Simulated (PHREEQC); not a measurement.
PHREEQC input (ion-association model, wateq4f.dat):

```
SOLUTION_MASTER_SPECIES
  Tma  Tma+  0  Tma  74.145  # tetramethylammonium, taken as a free cation
SOLUTION_SPECIES
  Tma+ = Tma+
    -log_k 0
    -gamma 4.0 0
SOLUTION 1
  temp 45
  units mol/kgw
  pH 7 charge
  F 0.04
  Cs 0.012
SOLUTION 2
  temp 45
  units mol/kgw
  pH 7 charge
  F 0.0111
  Tma 0.0013
  Si 1.1e-05
END
SELECTED_OUTPUT 1
  -reset false
  -pH true
  -pe true
  -ionic_strength true
  -water true
  -totals Cs F Si Tma
  -molalities H+ Cs+ F- H4SiO4 H3SiO4- H2SiO4-2 O2 OH- SiF6-2 HF
    HF2- H2F2 Tma+
  -saturation_indices SiO2(a)
PRINT
  -reset false
MIX 1
  1 1
  2 0
EQUILIBRIUM_PHASES 1
  O2(g) -0.68 10
END
# ... the last block is repeated for the other 10 points of share of solution B
```

Selected output (columns that matter, 11 of 11 rows; share of solution B added in front):

```
share of solution B	pH	mu	Cs	F	Si	Tma	m_H+	m_Cs+	m_F-	m_OH-	m_SiF6-2	m_HF	m_HF2-	si_SiO2(a)
0	2.9773	0.013169	0.012	0.04	0	0	0.0011692	0.012	0.011933	4.2151e-11	0	0.024151	0.0012365	-1000
0.1	2.9731	0.012108	0.0108	0.03711	1.1e-06	0.00013	0.0011769	0.0108	0.011033	4.1555e-11	1.1e-06	0.022657	0.0010722	-9.0833
0.2	2.968	0.011049	0.0096	0.03422	2.2e-06	0.00026	0.0011867	0.0096	0.010124	4.088e-11	2.2e-06	0.021141	0.00091791	-8.5835
0.3	2.9619	0.0099923	0.0084	0.03133	3.3e-06	0.00039	0.001199	0.0084	0.0092085	4.0111e-11	3.3e-06	0.019604	0.00077396	-8.1898
0.4	2.9545	0.0089393	0.0072	0.02844	4.4e-06	0.00052	0.0012149	0.0072	0.0082853	3.9225e-11	4.4e-06	0.018042	0.00064075	-7.8246
0.5	2.9454	0.0078908	0.006	0.02555	5.5e-06	0.00065	0.0012353	0.006	0.0073556	3.8194e-11	5.4999e-06	0.016455	0.00051868	-7.4597
0.6	2.934	0.0068488	0.0048	0.02266	6.6e-06	0.00078	0.0012622	0.0048	0.0064208	3.6981e-11	6.5998e-06	0.014839	0.00040821	-7.0779
0.7	2.9195	0.0058159	0.0036	0.01977	7.7e-06	0.00091	0.0012982	0.0036	0.005483	3.5536e-11	7.6994e-06	0.013191	0.0003098	-6.6639
0.8	2.9008	0.0047965	0.0024	0.01688	8.8e-06	0.00104	0.0013477	0.0024	0.0045461	3.3789e-11	8.7983e-06	0.011506	0.000224	-6.1998
0.9	2.8759	0.0037979	0.0012	0.01399	9.9e-06	0.00117	0.001418	0.0012	0.0036169	3.1653e-11	9.894e-06	0.0097751	0.00015137	-5.6603
1	2.842	0.0028328	0	0.0111	1.1e-05	0.0013	0.0015218	0	0.0027073	2.9015e-11	1.0973e-05	0.0079844	9.2526e-05	-5.0048
```

(CH3)4N+ isn't in the database: it is added as a free cation with an ion size of 4 Å. Away from 25 °C the constants follow the database's enthalpies or fits; those with neither stay at their 25 °C values. SiF6-2 is the database's only silicon fluoride.
